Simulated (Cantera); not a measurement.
# Nitride etching: AlN + Cl2 + O2

A closed system holds: 1 mol AlN, 20 mol Cl2, a varied amount of O2, equilibrated at 0.133 bar.

These are equilibrium values from Cantera (NASA tables, ideal gas, pure condensed phases), not measurements of a reactor. Candidate condensed phases: Al, AlCl3, AlN, Al2O3; 24 gas species. The tables' values for AlCl2 are old estimates. Condensed phases not in the tables: AlOCl. Kinetics and transport are ignored.

Map the stable condensed phases over T = 500, 600, 700, 800, 900, 1000, 1100, 1200, 1300, 1400, 1500, 1600, 1700, 1800 °C and n(O2) in mol = 0.21, 0.4, 0.6, 0.79, 0.98, 1.2, 1.4, 1.6, 1.7, 1.9, 2.1.


```
T in °C \ n(O2) in mol
         0.21  0.4  0.6 0.79 0.98  1.2  1.4  1.6  1.7  1.9  2.1
   1800     A    A    A    A    A    A    A    A    A    A    A
   1700     A    A    A    A    A    A    A    A    A    A    A
   1600     A    A    A    A    A    A    A    A    A    A    A
   1500     A    A    A    A    A    A    B    B    B    B    B
   1400     A    A    B    B    B    B    B    B    B    B    B
   1300     B    B    B    B    B    B    B    B    B    B    B
   1200     B    B    B    B    B    B    B    B    B    B    B
   1100     B    B    B    B    B    B    B    B    B    B    B
   1000     B    B    B    B    B    B    B    B    B    B    B
    900     B    B    B    B    B    B    B    B    B    B    B
    800     B    B    B    B    B    B    B    B    B    B    B
    700     B    B    B    B    B    B    B    B    B    B    B
    600     B    B    B    B    B    B    B    B    B    B    B
    500     B    B    B    B    B    B    B    B    B    B    B
```
A: gas only; B: Al2O3.
